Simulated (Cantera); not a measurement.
## Adiabatic ignition

An adiabatic, constant-volume homogeneous reactor starts with 3.58 % C2H4, 20.2 % O2, 76.2 % N2, at 1450 K and 1.09 atm.

Computed with Cantera and GRI-Mech 3.0 (53 species, 325 reactions). GRI-Mech 3.0 was tuned for natural gas; its chemistry of ethylene as a main component is partial and can be far from experiment.

```csv
t (s),T (K),P (bar),x C2H4,x O2,x HCO,x CH2O,x CH2CO,x C2H6
8.00e-6,1450,1.10,0.0358,0.202,4.72e-10,8.01e-9,2.25e-8,<1e-12
1.74e-5,1450,1.10,0.0358,0.202,1.63e-8,3.20e-7,9.07e-7,1.78e-11
3.80e-5,1502,1.14,0.0295,0.194,5.30e-5,0.00118,0.00221,2.08e-5
8.28e-5,2454,1.92,<1e-12,0.0943,2.23e-8,4.13e-11,<1e-12,<1e-12
0.000180,2665,2.06,<1e-12,0.0939,6.80e-9,2.47e-11,<1e-12,<1e-12
0.000393,2701,2.08,<1e-12,0.0927,5.27e-9,2.22e-11,<1e-12,<1e-12
0.000857,2695,2.08,<1e-12,0.0909,5.08e-9,2.16e-11,<1e-12,<1e-12
0.00187,2687,2.07,<1e-12,0.0883,4.83e-9,2.08e-11,<1e-12,<1e-12
0.00407,2679,2.06,<1e-12,0.0860,4.62e-9,2.01e-11,<1e-12,<1e-12
0.00887,2677,2.06,<1e-12,0.0852,4.55e-9,1.99e-11,<1e-12,<1e-12
0.0193,2677,2.06,<1e-12,0.0852,4.55e-9,1.99e-11,<1e-12,<1e-12
0.0421,2677,2.06,<1e-12,0.0852,4.55e-9,1.99e-11,<1e-12,<1e-12
0.0918,2677,2.06,<1e-12,0.0852,4.55e-9,1.99e-11,<1e-12,<1e-12
0.200,2677,2.06,<1e-12,0.0852,4.55e-9,1.99e-11,<1e-12,<1e-12
```
x: mole fraction; the columns are a selection and need not sum to one.

```
Property                                                            Result
---------------------------------  ---------------------------------------
time of steepest temperature rise                                  45.3 µs
temperature at 0.200 s                                              2677 K
equilibrium temperature                                             2677 K
x(C2H4) at 0.200 s                   <1e-12 (gas-phase equilibrium <1e-12)
x(O2) at 0.200 s                     0.0852 (gas-phase equilibrium 0.0852)
x(HCO) at 0.200 s                  4.55e-9 (gas-phase equilibrium 4.55e-9)
```
